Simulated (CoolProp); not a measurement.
The fluid at 293.15 K and 0.354 MPa (liquid) is heated at constant pressure to 343.5 K. The same conditions are run with several fluids, on thermodynamics alone (safety and materials aside).

Computed with CoolProp (reference Helmholtz-energy equation of state of each fluid (isopentane: Lemmon 2006; n-hexane: Thol 2019; tetradecamethylhexasiloxane (MD4M): Thol 2019; toluene: Lemmon 2006; R365MFC: Lemmon 2016)).

```tsv
fluid	heat (kJ/kg)	final phase	final density (kg/m³)
isopentane	___	gas	9.99
n-hexane	119	liquid	612
tetradecamethylhexasiloxane (MD4M)	88.5	liquid	___
toluene	___	liquid	___
R365MFC	71.5	liquid	1150
```

Task: What belongs in the gaps?

Result: 
- isopentane, heat (kJ/kg): 427
- tetradecamethylhexasiloxane (MD4M), final density (kg/m³): 843
- toluene, heat (kJ/kg): 89.0
- toluene, final density (kg/m³): 820
